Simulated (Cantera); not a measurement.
A Cantera script and its output.

```python
import numpy as np
import cantera as ct

gas = ct.Solution("gri30.yaml")
gas.TPX = 1150, 2100000, {'CH4': 1, 'H2': 0.59, 'O2': 3.1, 'N2': 11.7}
reactor = ct.IdealGasReactor(gas, energy="on", clone=False)
net = ct.ReactorNet([reactor])
net.rtol, net.atol = 1e-08, 1e-16
show = ['CH4', 'H2', 'O2', 'C2H4', 'NO2', 'CH2O', 'H2O2']
times = np.geomspace(4e-06, 0.6, 14)

steps = ct.SolutionArray(gas, extra=["t"])
rows = []
print(f"{'t/s':>10s}{'T/K':>9s}{'P/Pa':>11s}" + "".join(f"{s:>11s}" for s in show))
for t in times:
    while net.time < t:
        t_next = net.step()
        steps.append(gas.state, t=t_next)
    rows.append([np.interp(t, steps.t, y) for y in (steps.T, steps.P, *steps(*show).X.T)])
    print(f"{t:10.3e}{rows[-1][0]:9.1f}{rows[-1][1]:11.4g}" + "".join(f"{x:11.3e}" for x in rows[-1][2:]))
rate = np.gradient(steps.T, steps.t)
print("integrator steps:", len(steps.t))
if steps.T.max() > steps.T[0] + 200:
    print(f"time of steepest temperature rise: {steps.t[rate.argmax()]:.4e} s")
gas.TPX = 1150, 2100000, {'CH4': 1, 'H2': 0.59, 'O2': 3.1, 'N2': 11.7}
gas.equilibrate("UV")
print(f"equilibrium (UV): T = {gas.T:.1f} K  " + "  ".join(f"{s} {gas[s].X[0]:.3e}" for s in show))
```

Result:

```
       t/s      T/K       P/Pa        CH4         H2         O2       C2H4        NO2       CH2O       H2O2
 4.000e-06   1150.0    2.1e+06  6.101e-02  3.600e-02  1.891e-01  1.249e-14  1.143e-24  5.956e-10  7.596e-10
 1.001e-05   1150.0    2.1e+06  6.101e-02  3.600e-02  1.891e-01  1.390e-13  3.218e-23  3.189e-09  5.102e-09
 2.503e-05   1150.0    2.1e+06  6.101e-02  3.600e-02  1.891e-01  1.154e-12  1.055e-21  1.575e-08  3.404e-08
 6.260e-05   1150.0    2.1e+06  6.101e-02  3.600e-02  1.891e-01  1.224e-11  4.852e-20  9.736e-08  2.209e-07
 1.566e-04   1150.1    2.1e+06  6.101e-02  3.598e-02  1.891e-01  5.905e-10  1.298e-17  1.992e-06  2.117e-06
 3.916e-04   1164.5  2.125e+06  6.016e-02  3.518e-02  1.879e-01  2.234e-06  4.313e-13  5.939e-04  1.137e-04
 9.795e-04   2824.2  5.108e+06  1.415e-15  2.471e-03  4.245e-02  1.016e-23  3.404e-05  3.220e-10  2.914e-06
 2.450e-03   2823.8  5.107e+06  1.413e-15  2.471e-03  4.235e-02  1.013e-23  3.447e-05  3.217e-10  2.908e-06
 6.128e-03   2823.8  5.107e+06  1.413e-15  2.471e-03  4.235e-02  1.013e-23  3.447e-05  3.217e-10  2.908e-06
 1.533e-02   2823.8  5.107e+06  1.413e-15  2.471e-03  4.235e-02  1.013e-23  3.447e-05  3.217e-10  2.908e-06
 3.834e-02   2823.8  5.107e+06  1.413e-15  2.471e-03  4.235e-02  1.013e-23  3.447e-05  3.217e-10  2.908e-06
 9.590e-02   2823.8  5.107e+06  1.413e-15  2.471e-03  4.235e-02  1.013e-23  3.447e-05  3.217e-10  2.908e-06
 2.399e-01   2823.8  5.107e+06  1.413e-15  2.471e-03  4.235e-02  1.013e-23  3.447e-05  3.217e-10  2.908e-06
 6.000e-01   2823.8  5.107e+06  1.413e-15  2.471e-03  4.235e-02  1.013e-23  3.447e-05  3.217e-10  2.908e-06
integrator steps: 2278
time of steepest temperature rise: 5.3094e-04 s
equilibrium (UV): T = 2823.8 K  CH4 1.857e-15  H2 2.471e-03  O2 4.235e-02  C2H4 1.166e-23  NO2 3.447e-05  CH2O 3.217e-10  H2O2 2.908e-06
```

Model: GRI-Mech 3.0 (53 species, 325 reactions), integrated in Cantera. The pressure lies above the range GRI-Mech 3.0 was tuned for (to about 10 atm).
